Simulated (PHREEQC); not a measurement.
Part of a PHREEQC output (ion-association model, wateq4f.dat) (species under 1e-09 mol/kgw left out):

```
Initial solution 1.

-----------------------------Solution composition------------------------------

	Elements           Molality       Moles

	Cl                9.800e-03   9.800e-03
	Si                4.200e-04   4.200e-04
	Tma               3.580e-02   3.580e-02

----------------------------Description of solution----------------------------

                                       pH  =  12.497      Charge balance
                                       pe  =   4.000
                        Activity of water  =   0.999
                 Ionic strength (mol/kgw)  =   3.588e-02
                       Mass of water (kg)  =   1.000e+00
                 Total alkalinity (eq/kg)  =   2.600e-02
                       Temperature (°C)  =  20.00
                  Electrical balance (eq)  =  -2.082e-17
 Percent error, 100*(Cat-|An|)/(Cat+|An|)  =  -0.00
                               Iterations  =  10
                                  Total H  = 1.110391e+02
                                  Total O  = 5.553339e+01

----------------------------Distribution of species----------------------------

                                               Log       Log       Log    mole V
   Species          Molality    Activity  Molality  Activity     Gamma  cm³/mol

   OH-             2.550e-02   2.127e-02    -1.594    -1.672    -0.079     (0)
   H2O             5.551e+01   9.988e-01     1.744    -0.001     0.000     18.05
Cl            9.800e-03
   Cl-             9.800e-03   8.186e-03    -2.009    -2.087    -0.078     (0)
Si            4.200e-04
   H3SiO4-         3.361e-04   2.816e-04    -3.474    -3.550    -0.077     (0)
   H2SiO4-2        8.321e-05   4.297e-05    -4.080    -4.367    -0.287     (0)
   H4SiO4          7.227e-07   7.287e-07    -6.141    -6.137     0.004     (0)
Tma           3.580e-02
   Tma+            3.580e-02   3.000e-02    -1.446    -1.523    -0.077     (0)

------------------------------Saturation indices-------------------------------

  Phase               SI** log IAP   log K(293 K,   1 atm)

  Chalcedony       -2.53     -6.14   -3.61  SiO2
  Cristobalite     -2.48     -6.14   -3.66  SiO2
  H2(g)           -32.99    -36.12   -3.13  H2
  H2O(g)           -1.64     -0.00    1.64  H2O
  O2(g)           -18.93    -21.78   -2.85  O2
  Quartz           -2.08     -6.14   -4.06  SiO2
  Silicagel        -3.06     -6.14   -3.07  SiO2
  SiO2(a)          -3.38     -6.14   -2.75  SiO2

**For a gas, SI = log10(fugacity). Fugacity = pressure * phi / 1 atm.
  For ideal gases, phi = 1.
```

Q: What share of the Si does its main species hold, and what mean charge does dissolved Si carry?

A: H3SiO4- holds 80 % of the Si; over all its species the charge per Si is -1.20.

No solid was allowed to form. (CH3)4N+ isn't in the database: it is added as a free cation with an ion size of 4 Å. Rows of some solids may be left out of the saturation table. The pe isn't typed and stays at its default of 4, so the indices of metals, sulfur and redox gases mean little.
